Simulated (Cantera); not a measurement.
Cantera run, input and output.

```python
import numpy as np
import cantera as ct

gas = ct.Solution("gri30.yaml")
gas.TPX = 1800, 101325, {'CH4': 1, 'H2': 0.12, 'O2': 5.57, 'N2': 20.9}
reactor = ct.IdealGasReactor(gas, energy="on", clone=False)
net = ct.ReactorNet([reactor])
net.rtol, net.atol = 1e-08, 1e-16
show = ['CH4', 'H2', 'O2', 'O', 'CH2CO', 'OH', 'H2O2']
times = np.geomspace(2e-06, 1, 11)

steps = ct.SolutionArray(gas, extra=["t"])
rows = []
print(f"{'t/s':>10s}{'T/K':>9s}{'P/Pa':>11s}" + "".join(f"{s:>11s}" for s in show))
for t in times:
    while net.time < t:
        t_next = net.step()
        steps.append(gas.state, t=t_next)
    rows.append([np.interp(t, steps.t, y) for y in (steps.T, steps.P, *steps(*show).X.T)])
    print(f"{t:10.3e}{rows[-1][0]:9.1f}{rows[-1][1]:11.4g}" + "".join(f"{x:11.3e}" for x in rows[-1][2:]))
rate = np.gradient(steps.T, steps.t)
print("integrator steps:", len(steps.t))
if steps.T.max() > steps.T[0] + 200:
    print(f"time of steepest temperature rise: {steps.t[rate.argmax()]:.4e} s")
gas.TPX = 1800, 101325, {'CH4': 1, 'H2': 0.12, 'O2': 5.57, 'N2': 20.9}
gas.equilibrate("UV")
print(f"equilibrium (UV): T = {gas.T:.1f} K  " + "  ".join(f"{s} {gas[s].X[0]:.3e}" for s in show))
```

Output:

```
       t/s      T/K       P/Pa        CH4         H2         O2          O      CH2CO         OH       H2O2
 2.000e-06   1799.9  1.013e+05  3.624e-02  4.350e-03  2.019e-01  5.745e-07  1.205e-15  1.050e-06  7.704e-09
 7.429e-06   1799.8  1.013e+05  3.620e-02  4.351e-03  2.019e-01  1.061e-06  2.199e-12  2.178e-06  3.838e-08
 2.759e-05   1799.8  1.013e+05  3.587e-02  4.348e-03  2.017e-01  4.416e-06  4.815e-09  1.005e-05  1.824e-07
 1.025e-04   2353.3  1.357e+05  2.359e-16  3.683e-03  1.213e-01  1.770e-02  2.256e-16  1.642e-02  1.439e-07
 3.807e-04   2599.4  1.477e+05  9.175e-19  1.625e-03  1.222e-01  7.249e-03  1.087e-20  1.319e-02  2.389e-07
 1.414e-03   2600.0  1.476e+05  8.650e-19  1.534e-03  1.206e-01  6.711e-03  9.336e-21  1.273e-02  2.471e-07
 5.253e-03   2585.7  1.467e+05  7.611e-19  1.473e-03  1.168e-01  6.195e-03  7.755e-21  1.217e-02  2.373e-07
 1.951e-02   2576.0  1.461e+05  6.960e-19  1.433e-03  1.142e-01  5.864e-03  6.804e-21  1.179e-02  2.307e-07
 7.248e-02   2575.7  1.461e+05  6.936e-19  1.432e-03  1.141e-01  5.851e-03  6.769e-21  1.178e-02  2.305e-07
 2.692e-01   2575.7  1.461e+05  6.936e-19  1.432e-03  1.141e-01  5.851e-03  6.769e-21  1.178e-02  2.305e-07
 1.000e+00   2575.7  1.461e+05  6.936e-19  1.432e-03  1.141e-01  5.851e-03  6.769e-21  1.178e-02  2.305e-07
integrator steps: 1530
time of steepest temperature rise: 8.3591e-05 s
equilibrium (UV): T = 2575.7 K  CH4 1.035e-18  H2 1.432e-03  O2 1.141e-01  O 5.851e-03  CH2CO 8.545e-21  OH 1.178e-02  H2O2 2.305e-07
```

Computed with Cantera and GRI-Mech 3.0 (53 species, 325 reactions).
